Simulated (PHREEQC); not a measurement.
Brine: speciation

Solution (25 °C): 3.4 mol MgCl2 and 0.76 mol KCl per kg of water. Closed to the air; pH follows from the charge balance.

Equilibrium calculation in PHREEQC: Pitzer model, pitzer.dat.

Problem. Give the saturation index SI = log(IAP/K) of Carnallite (KMgCl3:6H2O), Bischofite (MgCl2:6H2O), MgCl2_4H2O (MgCl2:4H2O), Sylvite (KCl), before anything precipitates. Which could form?

Solution. Carnallite -0.79; Bischofite -1.78; MgCl2_4H2O -3.77; Sylvite -0.07. All of them are undersaturated.

A positive SI says that a solid can form, not how fast.
